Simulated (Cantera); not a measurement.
**Equilibrium for sublimation and decomposition of ceramics: TiN + C + H2**

A closed system holds: 1 mol TiN, 0.055 mol C, 8.4 mol H2, held at 1.33 mbar.

These are equilibrium values from Cantera (NASA tables, ideal gas, pure condensed phases), not measurements of a reactor. Candidate condensed phases: C, C6H6, C7H8, C8H18, Ti, TiC, TiN; 93 gas species. Mutual solubility and eutectic melting of coexisting phases are not modelled. TiN, TiC: taken at fixed stoichiometry. Condensed phases not in the tables: solid solutions among these carbides, nitrides and lower oxides. The numbers say what is thermodynamically allowed, not how fast it happens.

From 1673 K to 2273 K the condensed part is TiC(s) + TiN(s). From 2473 K to 2673 K the condensed part is TiC(s). From 2873 K to 3073 K nothing is condensed. The main Ti-bearing gas is Ti throughout.

```json
[
 {"T (K)": "1673", "x H2": "0.994", "x H": "0.00311", "x Ti": "4.23e-8", "x N2": "0.00326", "x C": "<1e-12", "x HCN": "1.23e-6", "x CN": "3.64e-11", "x HNC": "3.44e-8", "n TiC(s)": "0.0550", "n TiN(s)": "0.945"},
 {"T (K)": "1873", "x H2": "0.979", "x H": "0.0175", "x Ti": "1.84e-5", "x N2": "0.00324", "x C": "2.75e-12", "x HCN": "1.09e-6", "x CN": "3.36e-10", "x HNC": "4.85e-8", "n TiC(s)": "0.0550", "n TiN(s)": "0.945"},
 {"T (K)": "2073", "x H2": "0.924", "x H": "0.0693", "x Ti": "0.00213", "x N2": "0.00421", "x C": "1.09e-10", "x HCN": "1.27e-6", "x CN": "2.63e-9", "x HNC": "8.20e-8", "n TiC(s)": "0.0550", "n TiN(s)": "0.926"},
 {"T (K)": "2273", "x H2": "0.730", "x H": "0.197", "x Ti": "0.0469", "x N2": "0.0261", "x C": "5.08e-9", "x HCN": "6.62e-6", "x CN": "7.23e-8", "x HNC": "5.81e-7", "n TiC(s)": "0.0549", "n TiN(s)": "0.470"},
 {"T (K)": "2473", "x H2": "0.467", "x H": "0.417", "x Ti": "0.0761", "x N2": "0.0401", "x C": "1.03e-6", "x HCN": "0.000109", "x CN": "5.43e-6", "x HNC": "1.24e-5", "n TiC(s)": "0.0534", "n TiN(s)": "0"},
 {"T (K)": "2673", "x H2": "0.228", "x H": "0.671", "x Ti": "0.0658", "x N2": "0.0327", "x C": "0.000163", "x HCN": "0.00130", "x CN": "0.000277", "x HNC": "0.000183", "n TiC(s)": "0.0217", "n TiN(s)": "0"},
 {"T (K)": "2873", "x H2": "0.0825", "x H": "0.827", "x Ti": "0.0591", "x N2": "0.0287", "x C": "0.00111", "x HCN": "0.000795", "x CN": "0.000725", "x HNC": "0.000135", "n TiC(s)": "0", "n TiN(s)": "0"},
 {"T (K)": "3073", "x H2": "0.0271", "x H": "0.886", "x Ti": "0.0560", "x N2": "0.0275", "x C": "0.00210", "x HCN": "0.000173", "x CN": "0.000626", "x HNC": "3.46e-5", "n TiC(s)": "0", "n TiN(s)": "0"}
]
```
x: gas mole fraction; n: condensed amount in mol.
